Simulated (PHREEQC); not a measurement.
A made-up water analysis in mmol/kgw, 29 °C, pH 8.27: Na 96.1; K 5.34; Ca 11.7; Mg 15.2; Cl 148; S(6) 3.49; Alkalinity (meq/kgw) 0.00811; Br 0.0176; Ba 0.02; Li 0.068.

Valence states are taken as typed.

Model: Pitzer model, pitzer.dat, run in PHREEQC.

Precipitation was switched off in this run.

### Question
Predict the specific conductance.

### Answer
specific conductance 16700 µS/cm.

### Question
In which forms is C present?

### Answer
HCO3- 93 %, CO3-2 3.2 %, MgCO3 2.9 %, CO2 0.8 % of the C.

Examples of supersaturated solids here: Barite. Others may be too.
